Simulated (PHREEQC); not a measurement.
Part of a PHREEQC output (ion-association model, phreeqc.dat) (species under 1e-09 mol/kgw left out):

```
Initial solution 1.

-----------------------------Solution composition------------------------------

	Elements           Molality       Moles

	Ca                1.400e-03   1.400e-03
	Cl                3.500e-05   3.500e-05
	K                 3.500e-05   3.500e-05
	Na                7.900e-01   7.900e-01
	P                 3.950e-01   3.950e-01
	S(6)              1.400e-03   1.400e-03

----------------------------Description of solution----------------------------

                                       pH  =   8.751      Charge balance
                                       pe  =   4.000
    Specific Conductance (µS/cm,  25°C)  = 35138
                        Density (g/cm³)  =   1.04106
                               Volume (L)  =   1.01461
                        Activity of water  =   0.981
                 Ionic strength (mol/kgw)  =   1.024e+00
                       Mass of water (kg)  =   1.000e+00
                 Total alkalinity (eq/kg)  =   3.950e-01
                       Temperature (°C)  =  25.00
                  Electrical balance (eq)  =   1.527e-14
 Percent error, 100*(Cat-|An|)/(Cat+|An|)  =   0.00
                               Iterations  =  10
                                  Total H  = 1.114075e+02
                                  Total O  = 5.709183e+01

----------------------------Distribution of species----------------------------

                                               Log       Log       Log    mole V
   Species          Molality    Activity  Molality  Activity     Gamma  cm³/mol

   OH-             9.697e-06   5.599e-06    -5.013    -5.252    -0.239     -2.07
   H+              2.389e-09   1.774e-09    -8.622    -8.751    -0.129      0.00
   H2O             5.551e+01   9.812e-01     1.744    -0.008     0.000     18.07
Ca            1.400e-03
   CaPO4-          9.602e-04   6.276e-04    -3.018    -3.202    -0.185     (0)
   CaHPO4          3.718e-04   4.706e-04    -3.430    -3.327     0.102     (0)
   Ca+2            6.680e-05   1.653e-05    -4.175    -4.782    -0.607    -16.46
   CaH2PO4+        9.598e-07   6.274e-07    -6.018    -6.202    -0.185     (0)
   CaSO4           3.085e-07   3.905e-07    -6.511    -6.408     0.102      7.50
   CaOH+           1.910e-09   1.517e-09    -8.719    -8.819    -0.100     (0)
Cl            3.500e-05
   Cl-             3.500e-05   2.126e-05    -4.456    -4.672    -0.216     18.95
K             3.500e-05
   K+              3.201e-05   1.915e-05    -4.495    -4.718    -0.223      9.85
   KHPO4-          2.965e-06   1.938e-06    -5.528    -5.713    -0.185     40.20
   KSO4-           2.734e-08   1.787e-08    -7.563    -7.748    -0.185     35.03
Na            7.900e-01
   Na+             7.090e-01   5.195e-01    -0.149    -0.284    -0.135     -0.29
   NaHPO4-         8.046e-02   5.260e-02    -1.094    -1.279    -0.185    106.15
   NaSO4-          5.292e-04   3.459e-04    -3.276    -3.461    -0.185     23.11
P             3.950e-01
   HPO4-2          3.096e-01   5.193e-02    -0.509    -1.285    -0.775     10.41
   NaHPO4-         8.046e-02   5.260e-02    -1.094    -1.279    -0.185    106.15
   H2PO4-          2.270e-03   1.484e-03    -2.644    -2.829    -0.185     35.29
   PO4-3           1.301e-03   1.320e-05    -2.886    -4.880    -1.994    -15.93
   CaPO4-          9.602e-04   6.276e-04    -3.018    -3.202    -0.185     (0)
   CaHPO4          3.718e-04   4.706e-04    -3.430    -3.327     0.102     (0)
   KHPO4-          2.965e-06   1.938e-06    -5.528    -5.713    -0.185     40.20
   CaH2PO4+        9.598e-07   6.274e-07    -6.018    -6.202    -0.185     (0)
S(6)          1.400e-03
   SO4-2           8.705e-04   1.329e-04    -3.060    -3.877    -0.816     18.21
   NaSO4-          5.292e-04   3.459e-04    -3.276    -3.461    -0.185     23.11
   CaSO4           3.085e-07   3.905e-07    -6.511    -6.408     0.102      7.50
   KSO4-           2.734e-08   1.787e-08    -7.563    -7.748    -0.185     35.03

------------------------------Saturation indices-------------------------------

  Phase               SI** log IAP   log K(298 K,   1 atm)

  Gypsum           -4.09     -8.67   -4.58  CaSO4:2H2O
  H2(g)           -25.55    -28.65   -3.10  H2
  H2O(g)           -1.51     -0.01    1.50  H2O
  Halite           -6.53     -4.96    1.57  NaCl
  Hydroxyapatite   10.65      7.23   -3.42  Ca5(PO4)3OH
  O2(g)           -32.20    -35.09   -2.89  O2
  Sylvite         -10.29     -9.39    0.90  KCl

**For a gas, SI = log10(fugacity). Fugacity = pressure * phi / 1 atm.
  For ideal gases, phi = 1.
```

Problem. What share of the S does its main species hold, and what mean charge does dissolved S carry?

Solution. SO4-2 holds 62 % of the S; over all its species the charge per S is -1.62.

This is a speciation only: nothing precipitates in the calculation. The solution is supersaturated, for example in Hydroxyapatite, so a real one may precipitate; this is no full list. Caution: at this ionic strength the ion-association model is outside its range; a Pitzer model would be the better tool where its parameters exist. Rows of some solids may be left out of the saturation table. The pe isn't typed and stays at its default of 4, so the indices of metals, sulfur and redox gases mean little. The printed conductance leaves out ions that have no diffusion coefficient in the database.
